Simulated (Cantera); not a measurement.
Source: NASA polynomial tables (part measured, part estimated), evaluated in Cantera. Values are per mole of reaction as written; species without (g) are pure solids or liquids, kept so even where they would boil at 1 bar.

3 Cs(g) + 3 NO(g) + NH3(g) → 2 N2(g) + 3 CsOH

```json
[
 {"T (K)": "423", "ΔH° (kJ)": "(withheld)", "ΔS° (J/K)": "(withheld)", "ΔG° (kJ)": "(withheld)", "log10 K": "(withheld)", "condensed phases": "CsOH(s)"},
 {"T (K)": "623", "ΔH° (kJ)": "-1639.7", "ΔS° (J/K)": "-531.7", "ΔG° (kJ)": "-1308.4", "log10 K": "109.70", "condensed phases": "CsOH(l)"},
 {"T (K)": "823", "ΔH° (kJ)": "(withheld)", "ΔS° (J/K)": "(withheld)", "ΔG° (kJ)": "(withheld)", "log10 K": "(withheld)", "condensed phases": "CsOH(l)"},
 {"T (K)": "1023", "ΔH° (kJ)": "-1601.5", "ΔS° (J/K)": "-484.1", "ΔG° (kJ)": "-1106.3", "log10 K": "56.49", "condensed phases": "CsOH(l)"},
 {"T (K)": "1223", "ΔH° (kJ)": "-1584.1", "ΔS° (J/K)": "-468.6", "ΔG° (kJ)": "-1011.1", "log10 K": "43.18", "condensed phases": "CsOH(l)"},
 {"T (K)": "1423", "ΔH° (kJ)": "-1567.4", "ΔS° (J/K)": "-455.9", "ΔG° (kJ)": "-918.7", "log10 K": "33.72", "condensed phases": "CsOH(l)"}
]
```

Some entries are withheld; supply them.


- 423, ΔH° (kJ): -1693.1
- 423, ΔS° (J/K): -633.4
- 423, ΔG° (kJ): -1425.1
- 423, log10 K: 175.98
- 823, ΔH° (kJ): -1619.9
- 823, ΔS° (J/K): -504.1
- 823, ΔG° (kJ): -1205.0
- 823, log10 K: 76.48
